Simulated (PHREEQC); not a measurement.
PHREEQC input (ion-association model, phreeqc.dat):

```
SOLUTION 1
  temp 25
  units mol/kgw
  pH 7 charge
  F 0.02054
  N(-3) 0.00998
  Si 0.00029
  Cl 0.00147
END
```

Output (species under 1e-12 mol/kgw left out):

```
Initial solution 1.

-----------------------------Solution composition------------------------------

	Elements           Molality       Moles

	Cl                1.470e-03   1.470e-03
	F                 2.054e-02   2.054e-02
	N(-3)             9.980e-03   9.980e-03
	Si                2.900e-04   2.900e-04

----------------------------Description of solution----------------------------

                                       pH  =   3.075      Charge balance
                                       pe  =   4.000
    Specific Conductance (µS/cm,  25°C)  = 1528
                        Density (g/cm³)  =   0.99735
                               Volume (L)  =   1.00330
                        Activity of water  =   0.999
                 Ionic strength (mol/kgw)  =   1.120e-02
                       Mass of water (kg)  =   1.000e+00
                 Total alkalinity (eq/kg)  =  -1.203e-02
                       Temperature (°C)  =  25.00
                  Electrical balance (eq)  =  -4.563e-12
 Percent error, 100*(Cat-|An|)/(Cat+|An|)  =  -0.00
                               Iterations  =   9
                                  Total H  = 1.110632e+02
                                  Total O  = 5.550622e+01

----------------------------Distribution of species----------------------------

                                               Log       Log       Log    mole V
   Species          Molality    Activity  Molality  Activity     Gamma  cm³/mol

   H+              9.256e-04   8.420e-04    -3.034    -3.075    -0.041      0.00
   OH-             1.342e-11   1.201e-11   -10.872   -10.920    -0.048     -4.03
   H2O             5.551e+01   9.995e-01     1.744    -0.000     0.000     18.07
Cl            1.470e-03
   Cl-             1.470e-03   1.317e-03    -2.833    -2.880    -0.048     18.14
F             2.054e-02
   HF              9.629e-03   9.654e-03    -2.016    -2.015     0.001     12.50
   F-              8.540e-03   7.644e-03    -2.069    -2.117    -0.048     -1.25
   HF2-            3.156e-04   2.832e-04    -3.501    -3.548    -0.047     22.13
   SiF6-2          2.900e-04   1.899e-04    -3.538    -3.722    -0.184     42.85
N(-3)         9.980e-03
   NH4+            9.980e-03   8.902e-03    -2.001    -2.051    -0.050     18.03
   NH3             6.009e-09   6.025e-09    -8.221    -8.220     0.001     24.42
Si            2.900e-04
   SiF6-2          2.900e-04   1.899e-04    -3.538    -3.722    -0.184     42.85
   H4SiO4          1.245e-09   1.248e-09    -8.905    -8.904     0.001     52.08

------------------------------Saturation indices-------------------------------

  Phase               SI** log IAP   log K(298 K,   1 atm)

  Chalcedony       -5.35     -8.90   -3.55  SiO2
  H2(g)           -14.20    -17.30   -3.10  H2
  H2O(g)           -1.50     -0.00    1.50  H2O
  NH3(g)          -10.02     -8.22    1.80  NH3
  O2(g)           -54.89    -57.78   -2.89  O2
  Quartz           -4.92     -8.90   -3.98  SiO2
  SiO2(a)          -6.19     -8.90   -2.71  SiO2

**For a gas, SI = log10(fugacity). Fugacity = pressure * phi / 1 atm.
  For ideal gases, phi = 1.
```

This is a speciation only: nothing precipitates in the calculation. Species that the database lacks are ignored. SiF6-2 is the database's only silicon fluoride. Rows of some solids may be left out of the saturation table. The pe isn't typed and stays at its default of 4, so the indices of metals, sulfur and redox gases mean little. The printed conductance leaves out ions that have no diffusion coefficient in the database.
